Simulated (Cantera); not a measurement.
Predominance diagram of Ti at 1150 K against the partial pressures of O₂ and N₂ (log10, bar). Standard-state values (1 bar) from the NASA 1993 polynomials, evaluated with Cantera. Candidates: Ti(α), TiN(s), TiO(s), TiO₂(rutile), Ti₂O₃(s), Ti₃O₅(s), Ti₄O₇(s). Only these pure phases compete in this equilibrium. TiN, TiO: taken at fixed stoichiometry. Not in the tables: Magnéli phases beyond Ti₄O₇, Ti₂N.

Question: Which phase is stable at these pairs, and which metal-bearing vapour leads over it? (-33.2, -2.8); (-36, -3.7); (-2.8, -11.1); (-16.6, -0.9); (0, -12.1); (-33.2, -11.1); (-2.8, -3.7)

Answer: 
```json
[
 {"log p(O₂)": "-33.2", "log p(N₂)": "-2.8", "phase": "TiN(s)", "chief vapour": "Ti", "log p (bar)": "-22.9"},
 {"log p(O₂)": "-36", "log p(N₂)": "-3.7", "phase": "TiN(s)", "chief vapour": "Ti", "log p (bar)": "-22.4"},
 {"log p(O₂)": "-2.8", "log p(N₂)": "-11.1", "phase": "TiO₂(rutile)", "chief vapour": "TiO₂", "log p (bar)": "-18.6"},
 {"log p(O₂)": "-16.6", "log p(N₂)": "-0.9", "phase": "TiO₂(rutile)", "chief vapour": "TiO₂", "log p (bar)": "-18.6"},
 {"log p(O₂)": "0", "log p(N₂)": "-12.1", "phase": "TiO₂(rutile)", "chief vapour": "TiO₂", "log p (bar)": "-18.6"},
 {"log p(O₂)": "-33.2", "log p(N₂)": "-11.1", "phase": "TiN(s)", "chief vapour": "Ti", "log p (bar)": "-18.7"},
 {"log p(O₂)": "-2.8", "log p(N₂)": "-3.7", "phase": "TiO₂(rutile)", "chief vapour": "TiO₂", "log p (bar)": "-18.6"}
]
```
